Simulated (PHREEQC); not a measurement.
Part of a PHREEQC output (ion-association model, wateq4f.dat) (species under 1e-09 mol/kgw left out):

```
Initial solution 1.

-----------------------------Solution composition------------------------------

	Elements           Molality       Moles

	B                 1.440e-03   1.440e-03
	Cl                7.000e-02   7.000e-02
	Li                6.000e-02   6.000e-02
	N(-3)             1.000e-02   1.000e-02
	Na                7.200e-04   7.200e-04

----------------------------Description of solution----------------------------

                                       pH  =   6.612      Charge balance
                                       pe  =   4.000
                        Activity of water  =   0.998
                 Ionic strength (mol/kgw)  =   7.001e-02
                       Mass of water (kg)  =   1.000e+00
                 Total alkalinity (eq/kg)  =   7.200e-04
                       Temperature (°C)  =  90.00
                  Electrical balance (eq)  =  -1.153e-12
 Percent error, 100*(Cat-|An|)/(Cat+|An|)  =  -0.00
                               Iterations  =   4
                                  Total H  = 1.110560e+02
                                  Total O  = 5.551054e+01

----------------------------Distribution of species----------------------------

                                               Log       Log       Log    mole V
   Species          Molality    Activity  Molality  Activity     Gamma  cm³/mol

   OH-             1.989e-06   1.517e-06    -5.701    -5.819    -0.118     (0)
   H+              2.973e-07   2.442e-07    -6.527    -6.612    -0.086      0.00
   H2O             5.551e+01   9.976e-01     1.744    -0.001     0.000     18.66
B             1.440e-03
   H3BO3           1.428e-03   1.451e-03    -2.845    -2.838     0.007     (0)
   H2BO3-          1.212e-05   9.057e-06    -4.917    -5.043    -0.126     (0)
Cl            7.000e-02
   Cl-             7.000e-02   5.351e-02    -1.155    -1.272    -0.117     (0)
Li            6.000e-02
   Li+             6.000e-02   4.760e-02    -1.222    -1.322    -0.101     (0)
N(-3)         1.000e-02
   NH4+            9.294e-03   7.212e-03    -2.032    -2.142    -0.110     (0)
   NH3             7.062e-04   7.062e-04    -3.151    -3.151     0.000     (0)
Na            7.200e-04
   Na+             7.200e-04   5.607e-04    -3.143    -3.251    -0.109     (0)

------------------------------Saturation indices-------------------------------

  Phase               SI** log IAP   log K(363 K,   1 atm)

  H2(g)           -21.22    -24.61   -3.38  H2
  H2O(g)           -0.13     -0.00    0.13  H2O
  Halite           -6.23     -4.52    1.70  NaCl
  NH3(g)           -3.85     -3.15    0.70  NH3
  O2(g)           -22.84    -25.95   -3.11  O2

**For a gas, SI = log10(fugacity). Fugacity = pressure * phi / 1 atm.
  For ideal gases, phi = 1.
```

Q: What share of the N does its main species hold, and what mean charge does dissolved N carry?

A: NH4+ holds 93 % of the N; over all its species the charge per N is 0.93.

This is a speciation only: nothing precipitates in the calculation. Away from 25 °C the constants follow the database's enthalpies or fits; those with neither stay at their 25 °C values. Rows of some solids may be left out of the saturation table. The pe isn't typed and stays at its default of 4, so the indices of metals, sulfur and redox gases mean little. Solids whose constants lack an enthalpy keep their 25 °C log K in the table.
